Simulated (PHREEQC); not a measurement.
Part of a PHREEQC output (ion-association model, wateq4f.dat) (species under 1e-09 mol/kgw left out):

```
Initial solution 1.

-----------------------------Solution composition------------------------------

	Elements           Molality       Moles

	Cl                3.600e-05   3.600e-05
	F                 3.681e-01   3.681e-01
	K                 6.600e-05   6.600e-05
	Si                2.800e-02   2.800e-02

----------------------------Description of solution----------------------------

                                       pH  =   1.309      Charge balance
                                       pe  =   4.000
                        Activity of water  =   0.996
                 Ionic strength (mol/kgw)  =   8.719e-02
                       Mass of water (kg)  =   1.000e+00
                 Total alkalinity (eq/kg)  =  -3.680e-01
                       Temperature (°C)  =  25.00
                  Electrical balance (eq)  =   1.452e-14
 Percent error, 100*(Cat-|An|)/(Cat+|An|)  =   0.00
                               Iterations  =  11
                                  Total H  = 1.112685e+02
                                  Total O  = 5.550622e+01

----------------------------Distribution of species----------------------------

                                               Log       Log       Log    mole V
   Species          Molality    Activity  Molality  Activity     Gamma  cm³/mol

   H+              5.912e-02   4.913e-02    -1.228    -1.309    -0.080      0.00
   H2O             5.551e+01   9.958e-01     1.744    -0.002     0.000     18.07
Cl            3.600e-05
   Cl-             3.600e-05   2.787e-05    -4.444    -4.555    -0.111     (0)
F             3.681e-01
   HF              1.197e-01   1.221e-01    -0.922    -0.913     0.009     (0)
   H2F2            3.810e-02   3.887e-02    -1.419    -1.410     0.009     (0)
   SiF6-2          2.800e-02   1.100e-02    -1.553    -1.959    -0.406     (0)
   F-              2.147e-03   1.658e-03    -2.668    -2.781    -0.112     (0)
   HF2-            1.006e-03   7.768e-04    -2.997    -3.110    -0.112     (0)
K             6.600e-05
   K+              6.600e-05   5.110e-05    -4.180    -4.292    -0.111     (0)
Si            2.800e-02
   SiF6-2          2.800e-02   1.100e-02    -1.553    -1.959    -0.406     (0)

------------------------------Saturation indices-------------------------------

  Phase               SI** log IAP   log K(298 K,   1 atm)

  Chalcedony       -6.67    -10.22   -3.55  SiO2
  Cristobalite     -6.64    -10.22   -3.59  SiO2
  H2(g)           -10.62    -13.77   -3.15  H2
  H2O(g)           -1.51     -0.00    1.51  H2O
  O2(g)           -61.96    -64.85   -2.89  O2
  Quartz           -6.24    -10.22   -3.98  SiO2
  Silicagel        -7.21    -10.22   -3.02  SiO2
  SiO2(a)          -7.51    -10.22   -2.71  SiO2

**For a gas, SI = log10(fugacity). Fugacity = pressure * phi / 1 atm.
  For ideal gases, phi = 1.
```

Task: What share of the F does its main species hold, and what mean charge does dissolved F carry?

Result: SiF6-2 holds 46 % of the F; over all its species the charge per F is -0.16.

No solid was allowed to form. Complexes and solids missing from the database can't appear. wateq4f.dat counts part of the HF as a dimer, H2F2, which phreeqc.dat doesn't know; its constant is uncertain. SiF6-2 is the database's only silicon fluoride. Rows of some solids may be left out of the saturation table. The pe isn't typed and stays at its default of 4, so the indices of metals, sulfur and redox gases mean little.
